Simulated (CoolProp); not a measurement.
Vapour-liquid equilibrium of R134a (1) + CF3OCH3 (HFE-143m) (2) at 323.5 K; x and y are mole fractions of (1).

Model: multi-fluid Helmholtz-energy mixture model, Tillner-Roth 1994 and Akasaka 2012; pair parameters Bell 2016, in CoolProp.

```json
[
 {"x": "0.05", "bubble pressure, mixture model (MPa)": "1.147", "bubble pressure, Raoult's law (MPa)": "1.143", "y, mixture model": "0.058", "y, Raoult's law": "0.058"},
 {"x": "0.15", "bubble pressure, mixture model (MPa)": "1.172", "bubble pressure, Raoult's law (MPa)": "1.163", "y, mixture model": "0.169", "y, Raoult's law": "0.171"},
 {"x": "0.25", "bubble pressure, mixture model (MPa)": "1.195", "bubble pressure, Raoult's law (MPa)": "1.183", "y, mixture model": "0.276", "y, Raoult's law": "0.281"},
 {"x": "0.35", "bubble pressure, mixture model (MPa)": "1.217", "bubble pressure, Raoult's law (MPa)": "1.202", "y, mixture model": "0.379", "y, Raoult's law": "0.387"},
 {"x": "0.45", "bubble pressure, mixture model (MPa)": "1.238", "bubble pressure, Raoult's law (MPa)": "1.222", "y, mixture model": "0.479", "y, Raoult's law": "0.490"},
 {"x": "0.55", "bubble pressure, mixture model (MPa)": "1.257", "bubble pressure, Raoult's law (MPa)": "1.241", "y, mixture model": "0.576", "y, Raoult's law": "0.589"},
 {"x": "0.65", "bubble pressure, mixture model (MPa)": "1.275", "bubble pressure, Raoult's law (MPa)": "1.261", "y, mixture model": "0.672", "y, Raoult's law": "0.685"},
 {"x": "0.75", "bubble pressure, mixture model (MPa)": "1.292", "bubble pressure, Raoult's law (MPa)": "1.281", "y, mixture model": "0.767", "y, Raoult's law": "0.779"},
 {"x": "0.85", "bubble pressure, mixture model (MPa)": "1.307", "bubble pressure, Raoult's law (MPa)": "1.300", "y, mixture model": "0.861", "y, Raoult's law": "0.869"},
 {"x": "0.95", "bubble pressure, mixture model (MPa)": "1.322", "bubble pressure, Raoult's law (MPa)": "1.320", "y, mixture model": "0.954", "y, Raoult's law": "0.957"}
]
```

The largest gap from Raoult's law is +1.3 % in bubble pressure, at x = 0.45. No azeotrope shows between x = 0.05 and 0.95.

The pair parameters rest on a limited set of measurements; away from them the model extrapolates.
